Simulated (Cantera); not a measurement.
Input (Python, Cantera) and output of one run.

```python
import numpy as np
import cantera as ct

gas_names = """
    CrO3 N2O O H2 NH3
""".split()
cond_names = """
    CrN(s) Cr2N(s) Cr(cr) Cr(L)
""".split()


# ... load() reads the species with a 1 bar reference pressure and builds the phases ...
species = {s.name: s for s in load("nasa_gas.yaml", gas_names) + load("nasa_condensed.yaml", cond_names)}
# Each term lists the table entries of one substance; the one whose range holds T is used.
reactions = {
    '2 CrO3(g) + N2O(g) = 7 O(g) + 2 CrN':
        [(-2, ['CrO3']), (-1, ['N2O']), (7, ['O']), (2, ['CrN(s)'])],
    '2 Cr2N + 3 H2(g) = 4 Cr + 2 NH3(g)':
        [(-2, ['Cr2N(s)']), (-3, ['H2']), (4, ['Cr(cr)', 'Cr(L)']), (2, ['NH3'])],
}


def pick(names, T):
    return next(species[n] for n in names if species[n].thermo.min_temp <= T <= species[n].thermo.max_temp)


results = []
for label, terms in reactions.items():
    print(label)
    print("     T/K   dH/kJ  dS/(J/K)   dG/kJ   log10 K")
    for T in [300, 1525, 1550, 1575, 1600, 1625, 1650, 1675, 1700, 1725]:
        used = [(nu, pick(names, T)) for nu, names in terms]
        dH = sum(nu * s.thermo.h(T) for nu, s in used) / 1e6
        dS = sum(nu * s.thermo.s(T) for nu, s in used) / 1e3
        dG = dH - T * dS / 1e3
        logK = -dG * 1e6 / (ct.gas_constant * T * np.log(10))
        results.append((label, T, dH, dS, dG, logK, [s.name for _, s in used]))
        print(f"{T:8g} {dH:8.1f} {dS:8.1f} {dG:8.1f} {logK:8.2f}")
```

Output:

```
2 CrO3(g) + N2O(g) = 7 O(g) + 2 CrN
     T/K   dH/kJ  dS/(J/K)   dG/kJ   log10 K
     300   2014.0    450.1   1879.0  -327.15
    1525   2074.1    542.4   1246.9   -42.71
    1550   2075.0    543.0   1233.4   -41.56
    1575   2076.0    543.6   1219.8   -40.45
    1600   2076.9    544.2   1206.2   -39.38
    1625   2077.9    544.8   1192.6   -38.33
    1650   2078.8    545.4   1179.0   -37.32
    1675   2079.8    545.9   1165.3   -36.34
    1700   2080.7    546.5   1151.7   -35.39
    1725   2081.7    547.1   1138.0   -34.46
2 Cr2N + 3 H2(g) = 4 Cr + 2 NH3(g)
     T/K   dH/kJ  dS/(J/K)   dG/kJ   log10 K
     300    159.1    -42.2    171.7   -29.90
    1525    117.2   -107.9    281.8    -9.65
    1550    117.0   -108.0    284.5    -9.59
    1575    116.9   -108.1    287.2    -9.52
    1600    116.8   -108.2    289.9    -9.46
    1625    116.7   -108.3    292.6    -9.40
    1650    116.6   -108.3    295.3    -9.35
    1675    116.6   -108.3    298.0    -9.29
    1700    116.6   -108.3    300.7    -9.24
    1725    116.6   -108.3    303.4    -9.19
```

Cantera with NASA thermochemical tables; ideal gases at 1 bar, condensed phases pure. Condensed species are held in their standard states even where they would react or evaporate.
